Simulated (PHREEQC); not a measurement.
Predominance of Cd at 25 °C: total Cd 0.002 mol/kgw, in an inert sodium salt; pH is set by adding NaOH or an inert acid, and the ionic strength runs from 0.020 to 0.55 mol/kgw over the map. No CO2 enters from the air. The second axis is log10 of total C(4) in mol/kgw; Cd is present as Cd, under 0.21 atm of O2. Only these solids could form: Cd(OH)2, Otavite.  Each point names the form that holds most of the Cd.

Computed with PHREEQC (ion-association model, wateq4f.dat).

```
log total C(4) | pH from 4 to 13 in steps of 0.75
    -1 | BCCCCCCCCCCAA
 -1.42 | BCCCCCCCCCCAA
 -1.83 | BBCCCCCCCCCAA
 -2.25 | BBCCCCCCCCAAA
 -2.67 | BBCCCCCCCCAAA
 -3.08 | BBBBBBCAAAAAA
  -3.5 | BBBBBBAAAAAAA
 -3.92 | BBBBBBAAAAAAA
 -4.33 | BBBBBBAAAAAAA
 -4.75 | BBBBBBAAAAAAA
 -5.17 | BBBBBBAAAAAAA
 -5.58 | BBBBBBAAAAAAA
    -6 | BBBBBBAAAAAAA
```

Key: A = Cd(OH)2 (solid), B = Cd+2, C = Otavite (solid).

Phases and species missing from the database can't appear, and slow reactions may keep a real system off this map.
